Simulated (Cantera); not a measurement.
A Cantera script and what it prints.

```python
import numpy as np
import cantera as ct

gas_names = """
    Li O2 NH3 NO
""".split()
cond_names = """
    LiOH(s) LiOH(L)
""".split()


# ... load() reads the species with a 1 bar reference pressure and builds the phases ...
species = {s.name: s for s in load("nasa_gas.yaml", gas_names) + load("nasa_condensed.yaml", cond_names)}
# Each term lists the table entries of one substance; the one whose range holds T is used.
reactions = {
    '3 Li(g) + 2 O2(g) + NH3(g) = NO(g) + 3 LiOH':
        [(-3, ['Li']), (-2, ['O2']), (-1, ['NH3']), (1, ['NO']), (3, ['LiOH(s)', 'LiOH(L)'])],
}


def pick(names, T):
    return next(species[n] for n in names if species[n].thermo.min_temp <= T <= species[n].thermo.max_temp)


results = []
for label, terms in reactions.items():
    print(label)
    print("     T/K   dH/kJ  dS/(J/K)   dG/kJ   log10 K")
    for T in [300, 548, 698, 848, 998, 1148, 1298, 1448, 1598, 1748, 1898, 2048]:
        used = [(nu, pick(names, T)) for nu, names in terms]
        dH = sum(nu * s.thermo.h(T) for nu, s in used) / 1e6
        dS = sum(nu * s.thermo.s(T) for nu, s in used) / 1e3
        dG = dH - T * dS / 1e3
        logK = -dG * 1e6 / (ct.gas_constant * T * np.log(10))
        results.append((label, T, dH, dS, dG, logK, [s.name for _, s in used]))
        print(f"{T:8g} {dH:8.1f} {dS:8.1f} {dG:8.1f} {logK:8.2f}")
```

Output:

```
3 Li(g) + 2 O2(g) + NH3(g) = NO(g) + 3 LiOH
     T/K   dH/kJ  dS/(J/K)   dG/kJ   log10 K
     300  -1795.5   -679.7  -1591.6   277.11
     548  -1784.4   -654.0  -1426.0   135.93
     698  -1774.5   -638.1  -1329.1    99.46
     848  -1696.8   -534.5  -1243.5    76.60
     998  -1680.4   -516.7  -1164.7    60.96
    1148  -1664.6   -502.0  -1088.4    49.52
    1298  -1649.4   -489.5  -1014.0    40.81
    1448  -1634.6   -478.7   -941.5    33.96
    1598  -1620.3   -469.3   -870.4    28.45
    1748  -1606.4   -461.0   -800.6    23.92
    1898  -1592.8   -453.5   -732.0    20.15
    2048  -1579.6   -446.8   -664.5    16.95
```

Standard-state values (1 bar) from the NASA 1993 polynomials, evaluated with Cantera. Condensed species are held in their standard states even where they would react or evaporate.
